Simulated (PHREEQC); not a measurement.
Part of a PHREEQC output (ion-association model, phreeqc.dat) (species under 1e-09 mol/kgw left out):

```
Initial solution 1.

-----------------------------Solution composition------------------------------

	Elements           Molality       Moles

	Al                1.630e-06   1.630e-06
	Ba                1.690e-06   1.690e-06
	Ca                3.520e-03   3.520e-03
	Cl                2.160e-03   2.160e-03
	K                 2.020e-06   2.020e-06
	Mg                1.010e-04   1.010e-04
	N(5)              1.720e-05   1.720e-05
	Na                1.160e-03   1.160e-03
	S(6)              1.080e-02   1.080e-02

----------------------------Description of solution----------------------------

                                       pH  =   2.110
                                       pe  =   9.200
    Specific Conductance (µS/cm,  20°C)  = 3774
                        Density (g/cm³)  =   0.99929
                               Volume (L)  =   1.00201
                        Activity of water  =   1.000
                 Ionic strength (mol/kgw)  =   2.652e-02
                       Mass of water (kg)  =   1.000e+00
                 Total alkalinity (eq/kg)  =  -1.183e-02
                       Temperature (°C)  =  20.00
                  Electrical balance (eq)  =  -3.530e-03
 Percent error, 100*(Cat-|An|)/(Cat+|An|)  = -10.35
                               Iterations  =   6
                                  Total H  = 1.110243e+02
                                  Total O  = 5.554947e+01

----------------------------Distribution of species----------------------------

                                               Log       Log       Log    mole V
   Species          Molality    Activity  Molality  Activity     Gamma  cm³/mol

   H+              8.823e-03   7.762e-03    -2.054    -2.110    -0.056      0.00
   H2O             5.551e+01   9.996e-01     1.744    -0.000     0.000     18.05
Al            1.630e-06
   AlSO4+          1.197e-06   1.027e-06    -5.922    -5.988    -0.066     (0)
   Al+3            2.936e-07   9.267e-08    -6.532    -7.033    -0.501    -41.27
   Al(SO4)2-       1.384e-07   1.187e-07    -6.859    -6.925    -0.066     (0)
   AlHSO4+2        1.255e-09   6.785e-10    -8.901    -9.168    -0.267     (0)
Ba            1.690e-06
   BaSO4           8.481e-07   8.533e-07    -6.072    -6.069     0.003     (0)
   Ba+2            8.419e-07   4.548e-07    -6.075    -6.342    -0.267    -12.67
Ca            3.520e-03
   Ca+2            2.563e-03   1.423e-03    -2.591    -2.847    -0.256    -17.84
   CaSO4           9.061e-04   9.116e-04    -3.043    -3.040     0.003      7.30
   CaHSO4+         5.065e-05   4.343e-05    -4.295    -4.362    -0.067     (0)
Cl            2.160e-03
   Cl-             2.160e-03   1.845e-03    -2.666    -2.734    -0.069     18.02
K             2.020e-06
   K+              1.973e-06   1.683e-06    -5.705    -5.774    -0.069      8.94
   KSO4-           4.694e-08   4.051e-08    -7.328    -7.392    -0.064     34.08
Mg            1.010e-04
   Mg+2            7.059e-05   3.975e-05    -4.151    -4.401    -0.249    -21.28
   MgSO4           3.041e-05   3.060e-05    -4.517    -4.514     0.003      5.63
N(5)          1.720e-05
   NO3-            1.720e-05   1.461e-05    -4.764    -4.835    -0.071     29.10
Na            1.160e-03
   Na+             1.139e-03   9.800e-04    -2.943    -3.009    -0.065     -1.57
   NaSO4-          2.062e-05   1.780e-05    -4.686    -4.750    -0.064     15.00
S(6)          1.080e-02
   SO4-2           6.829e-03   3.743e-03    -2.166    -2.427    -0.261     14.27
   HSO4-           2.961e-03   2.539e-03    -2.529    -2.595    -0.067     40.02
   CaSO4           9.061e-04   9.116e-04    -3.043    -3.040     0.003      7.30
   CaHSO4+         5.065e-05   4.343e-05    -4.295    -4.362    -0.067     (0)
   MgSO4           3.041e-05   3.060e-05    -4.517    -4.514     0.003      5.63
   NaSO4-          2.062e-05   1.780e-05    -4.686    -4.750    -0.064     15.00
   AlSO4+          1.197e-06   1.027e-06    -5.922    -5.988    -0.066     (0)
   BaSO4           8.481e-07   8.533e-07    -6.072    -6.069     0.003     (0)
   Al(SO4)2-       1.384e-07   1.187e-07    -6.859    -6.925    -0.066     (0)
   KSO4-           4.694e-08   4.051e-08    -7.328    -7.392    -0.064     34.08
   AlHSO4+2        1.255e-09   6.785e-10    -8.901    -9.168    -0.267     (0)

------------------------------Saturation indices-------------------------------

  Phase               SI** log IAP   log K(293 K,   1 atm)

  Al(OH)3(a)      -11.83     -0.70   11.13  Al(OH)3
  Alunite         -18.30    -19.07   -0.77  KAl3(SO4)2(OH)6
  Barite            1.12     -8.77   -9.89  BaSO4
  Gibbsite         -9.10     -0.70    8.40  Al(OH)3
  Gypsum           -0.69     -5.27   -4.58  CaSO4:2H2O
  H2(g)           -22.66    -25.75   -3.09  H2
  H2O(g)           -1.63     -0.00    1.63  H2O
  Halite           -7.31     -5.74    1.57  NaCl
  O2(g)           -39.67    -42.53   -2.85  O2
  Sylvite          -9.38     -8.51    0.87  KCl

**For a gas, SI = log10(fugacity). Fugacity = pressure * phi / 1 atm.
  For ideal gases, phi = 1.
```

Task: What share of the K does its main species hold, and what mean charge does dissolved K carry?

Result: K+ holds 98 % of the K; over all its species the charge per K is 0.95.

No solid was allowed to form. Examples of supersaturated solids here: Barite. Others may be too. Species that the database lacks are ignored. Rows of some solids may be left out of the saturation table.
